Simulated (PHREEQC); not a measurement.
# Copper plating or etch bath: speciation

Consider water at 20 °C with 0.0092 mol CuCl2, 0.0017 mol HCl and 4.2e-06 mol FeCl3 per kg of water. Closed to the air; pH follows from the charge balance.

Model: ion-association model, phreeqc.dat, run in PHREEQC.

Task: Give the saturation index SI = log(IAP/K) of Goethite (FeOOH), Fe(OH)3(a) (Fe(OH)3), Hematite (Fe2O3), before anything precipitates. Which could form?

Result: Goethite +2.89; Fe(OH)3(a) -2.82; Hematite +7.76. Supersaturated: Goethite, Hematite. (pH 2.83.)
